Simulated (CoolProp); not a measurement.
A single-stage vapour-compression cycle with the fluid: evaporating at 326.15 K (dew point), condensing at 374.15 K (bubble point), superheat 2 K, subcooling 8 K, compressor efficiency 0.75, no pressure losses. The same conditions are run with several fluids, on thermodynamics alone (safety and materials aside).

Values from CoolProp's reference Helmholtz-energy equation of state of each fluid (diethyl ether: Thol 2014; R114: Platzer 1990; vinyl chloride: Thol 2022; cyclopropane: Polt 1992; R1336mzz(Z): McLinden 2020; R365MFC: Lemmon 2016). The equations of Platzer and Polt are older, rougher fits.

```json
[
 {"fluid": "diethyl ether", "cooling COP": "4.24", "pressure ratio": "3.57", "discharge temperature (K)": "374.1", "refrigerating effect (kJ/kg)": "244", "volumetric capacity (kJ/m³)": "1330"},
 {"fluid": "R114", "cooling COP": "3.83", "pressure ratio": "2.99", "discharge temperature (K)": "374.2", "refrigerating effect (kJ/kg)": "74.0", "volumetric capacity (kJ/m³)": "2560"},
 {"fluid": "vinyl chloride", "cooling COP": "4.24", "pressure ratio": "2.79", "discharge temperature (K)": "400.7", "refrigerating effect (kJ/kg)": "229", "volumetric capacity (kJ/m³)": "5070"},
 {"fluid": "cyclopropane", "cooling COP": "3.82", "pressure ratio": "2.58", "discharge temperature (K)": "390.8", "refrigerating effect (kJ/kg)": "249", "volumetric capacity (kJ/m³)": "6930"},
 {"fluid": "R1336mzz(Z)", "cooling COP": "4.07", "pressure ratio": "3.67", "discharge temperature (K)": "374.1", "refrigerating effect (kJ/kg)": "104", "volumetric capacity (kJ/m³)": "1340"},
 {"fluid": "R365MFC", "cooling COP": "4.15", "pressure ratio": "3.83", "discharge temperature (K)": "374.2", "refrigerating effect (kJ/kg)": "124", "volumetric capacity (kJ/m³)": "1130"}
]
```

The compression ends wet for: diethyl ether; R114; R1336mzz(Z); R365MFC.
